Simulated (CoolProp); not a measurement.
A single-stage vapour-compression cycle with the fluid: evaporating at 318.15 K (dew point), condensing at 369.15 K (bubble point), superheat 10 K, subcooling 5 K, compressor efficiency 0.75, no pressure losses. The same conditions are run with several fluids, on thermodynamics alone (safety and materials aside).

Model: reference Helmholtz-energy equation of state of each fluid (R236EA: Rui 2013; hexamethyldisiloxane (MM): Thol 2016; R1234ze(E): Thol 2016; cis-2-butene: Lemmon 2005; the fluoroketone C6F12O (FK-5-1-12): McLinden 2015; tetrahydrofuran: Fiedler 2023), in CoolProp.

```tsv
fluid	cooling COP	pressure ratio	discharge temperature (K)	refrigerating effect (kJ/kg)	volumetric capacity (kJ/m³)
R236EA	3.39	3.67	372.6	91.3	2220
hexamethyldisiloxane (MM)	3.59	…	369.1	142	122
R1234ze(E)	2.99	3.19	382.7	87.2	…
cis-2-butene	…	3.36	…	…	…
the fluoroketone C6F12O (FK-5-1-12)	2.99	4.61	369.1	45.4	487
tetrahydrofuran	4.16	5.03	395.9	356	…
```

Problem. Fill in the missing entries.

Solution. 
- hexamethyldisiloxane (MM), pressure ratio: 6.24
- R1234ze(E), volumetric capacity (kJ/m³): 3830
- cis-2-butene, cooling COP: 3.77
- cis-2-butene, discharge temperature (K): 384.7
- cis-2-butene, refrigerating effect (kJ/kg): 272
- cis-2-butene, volumetric capacity (kJ/m³): 2390
- tetrahydrofuran, volumetric capacity (kJ/m³): 466

The compression ends wet for: hexamethyldisiloxane (MM); the fluoroketone C6F12O (FK-5-1-12).
